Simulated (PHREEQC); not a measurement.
Na2CO3 is added in steps, without added water, to 1 kg of water holding 0.019 mol Cu(NO3)2 and 0.15 mol Cd(NO3)2, at 25 °C. Oxygen alone is held at its pressure in air (log pO2 = -0.68). The system is closed to CO2. Nothing may precipitate in this run.

Base run: PHREEQC, ion-association model, wateq4f.dat. Each further column changes one thing. The table gives Cu2(OH)2+2 (mol/kgw).

| Na2CO3 added (mol) | base | Davies equation for every ion | metal-ligand complexes left out | all activity coefficients set to 1 |
|---|---|---|---|---|
| 0 | 9.85e-6 | 1.12e-5 | ___ | 1.36e-5 |
| 0.028 | 0.00254 | ___ | 0.00519 | 0.00150 |
| 0.052 | 0.000488 | 0.000476 | 0.000312 | 0.000152 |
| 0.08 | 0.000212 | 0.000207 | 3.78e-5 | 6.02e-5 |
| 0.108 | 0.000126 | 0.000124 | 1.38e-5 | 3.56e-5 |
| 0.132 | 8.93e-5 | 8.72e-5 | 7.95e-6 | ___ |
| 0.16 | 6.27e-5 | 6.11e-5 | ___ | 1.80e-5 |

**Question.** Complete the blanks.

**Answer.** 
- 0, metal-ligand complexes left out: 9.54e-6
- 0.028, Davies equation for every ion: 0.00249
- 0.132, all activity coefficients set to 1: 2.53e-5
- 0.16, metal-ligand complexes left out: 4.98e-6

In at least one series the solution becomes supersaturated in solids that the run did not let form, among them Tenorite, Malachite, Cu2(OH)3NO3, Cd(OH)2, Otavite. The database's cadmium carbonate complexes are estimates of doubtful size. The database's constant for dissolved Cu(OH)2 is higher than later reviews accept. The ionic strength passes 0.7 mol/kgw, the rough limit of the ion-association models, in part of: metal-ligand complexes left out.
